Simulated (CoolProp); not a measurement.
A single-stage vapour-compression cycle with the fluid: evaporating at 231.15 K (dew point), condensing at 290.15 K (bubble point), superheat 8 K, subcooling 2 K, compressor efficiency 0.85, no pressure losses. The same conditions are run with several fluids, on thermodynamics alone (safety and materials aside).

Computed with CoolProp (reference Helmholtz-energy equation of state of each fluid (R236FA: Pan 2012; CH2F2 (R32): Tillner-Roth 1997; ammonia: Gao 2020; R142b: Lemmon 2006; R1234ze(E): Thol 2016; hydrogen chloride: Thol 2018)).

| fluid | cooling COP | pressure ratio | discharge temperature (K) | refrigerating effect (kJ/kg) | volumetric capacity (kJ/m³) |
|---|---|---|---|---|---|
| R236FA | 2.55 | 15.9 | 302.9 | 117 | 117 |
| CH2F2 (R32) | 2.51 | 8.38 | 380.9 | 282 | 1250 |
| ammonia | 2.53 | 12.1 | 450.6 | 1150 | 646 |
| R142b | 2.70 | 12.3 | 325.6 | 177 | 193 |
| R1234ze(E) | 2.58 | 11.8 | 310.9 | 141 | 271 |
| hydrogen chloride | 2.28 | 5.53 | 409.0 | 289 | 4170 |
